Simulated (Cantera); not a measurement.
Source: NASA polynomial tables (part measured, part estimated), evaluated in Cantera. Values are per mole of reaction as written; species without (g) are pure solids or liquids, kept so even where they would boil at 1 bar. VO: taken at fixed stoichiometry.

VO2(g) + H(g) → VO + OH(g)

| T (K) | ΔH° (kJ) | ΔS° (J/K) | ΔG° (kJ) | log10 K | condensed phases |
|---|---|---|---|---|---|
| 975 | -370.2 | -144.2 | -229.6 | 12.30 | VO(s) |
| 1175 | -367.0 | -141.3 | -201.1 | 8.94 | VO(s) |
| 1375 | (withheld) | (withheld) | (withheld) | (withheld) | VO(s) |
| 1575 | -358.5 | -135.1 | -145.8 | 4.83 | VO(s) |
| 1775 | -353.2 | -131.9 | -119.1 | 3.50 | VO(s) |
| 1975 | -347.2 | -128.7 | -93.0 | 2.46 | VO(s) |
| 2175 | (withheld) | (withheld) | (withheld) | (withheld) | VO(l) |

Task: Fill in the missing entries.

Result: 
- 1375, ΔH° (kJ): -363.1
- 1375, ΔS° (J/K): -138.2
- 1375, ΔG° (kJ): -173.1
- 1375, log10 K: 6.58
- 2175, ΔH° (kJ): -287.8
- 2175, ΔS° (J/K): -99.9
- 2175, ΔG° (kJ): -70.5
- 2175, log10 K: 1.69
